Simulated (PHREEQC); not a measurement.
Dissolve 0.00106 mol/kgw NH4HF2, 0.00158 mol/kgw H2SiF6 and 0.00138 mol/kgw H2SO4 at 25 °C. Closed to the air; pH follows from the charge balance.

Computed with PHREEQC (ion-association model, wateq4f.dat).

Q: Give the saturation index SI = log(IAP/K) of SiO2(a) (SiO2), Quartz (SiO2), Chalcedony (SiO2), before anything precipitates. Which could form?

A: SiO2(a) -0.95; Quartz +0.32; Chalcedony -0.11. Supersaturated: Quartz. (pH 2.37.)

SiF6-2 is the database's only silicon fluoride.
